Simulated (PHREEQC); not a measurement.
## Brine

Consider water at 20 °C with 0.011 mol MgCl2, 0.00053 mol KCl and 0.62 mol NaCl per kg of water. Closed to the air; pH follows from the charge balance.

Computed with PHREEQC (ion-association model, phreeqc.dat).

**Question.** Give the saturation index SI = log(IAP/K) of Sylvite (KCl), Halite (NaCl), before anything precipitates. Which could form?

**Answer.** Sylvite -4.74; Halite -2.31. All of them are undersaturated.

A positive SI says that a solid can form, not how fast.
